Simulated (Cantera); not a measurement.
Input: 1 mol Si, 0.036 mol CO2, 3 mol N2, equilibrated at 2098.15 K and 5.60 mbar.

Equilibrium computed with Cantera from the NASA thermochemical tables; the gas is ideal and each condensed phase is pure. Candidate condensed phases: C, Si, SiC, SiO2, Si2N2O, Si3N4; 34 gas species. Mutual solubility and eutectic melting of coexisting phases are not modelled. The tables' values for SiN are old estimates; treat these amounts as uncertain. Rates play no part.

Base state: N2 0.952, Si 0.0234, SiO 0.0150, CO 0.00781, Si2C 0.000949, Si2N 0.000427, SiN 0.000355, Si2 0.000303 (mole fractions); condensed: Si(l) + SiC(s).

Problem. What changes in the equilibrium state with this change: Si replaced by SiC?

Solution. 
```tsv
species	before	after
N2	0.952	0.970
CO	0.00781	0.0207
Si	0.0234	0.00600
SiO	0.0150	0.00263
Si3	6.20e-5	1.05e-6
Si2	0.000303	2.00e-5
Si2N	0.000427	2.85e-5
SiC2	8.97e-6	3.49e-5
Si(l), mol	0.858	0
SiC(s), mol	0.00834	0.971
```

Problem. What changes in the equilibrium state with this change: CO2 from 0.036 to 0.023 mol?

Solution. 
| species | before | after |
|---|---|---|
| N2 | 0.952 | 0.960 |
| Si | 0.0234 | 0.0234 |
| SiO | 0.0150 | 0.00969 |
| CO | 0.00781 | 0.00503 |
| SiN | 0.000355 | 0.000357 |
| Si2N | 0.000427 | 0.000429 |
| Si3 | 6.20e-5 | 6.20e-5 |
| Si(l), mol | 0.858 | 0.880 |
| SiC(s), mol | 0.00834 | 0.00425 |

Problem. What changes in the equilibrium state with this change: pressure from 5.60 mbar to 0.100 bar?

Solution. 
| species | before | after |
|---|---|---|
| N2 | 0.952 | 0.975 |
| SiO | 0.0150 | 0.0154 |
| CO | 0.00781 | 0.00800 |
| Si | 0.0234 | 0.00131 |
| Si2C | 0.000949 | 5.31e-5 |
| Si3 | 6.20e-5 | 3.47e-6 |
| Si2 | 0.000303 | 1.70e-5 |
| SiN | 0.000355 | 8.51e-5 |
| Si2N | 0.000427 | 0.000102 |
| Si(l), mol | 0.858 | 0.936 |
| SiC(s), mol | 0.00834 | 0.0112 |
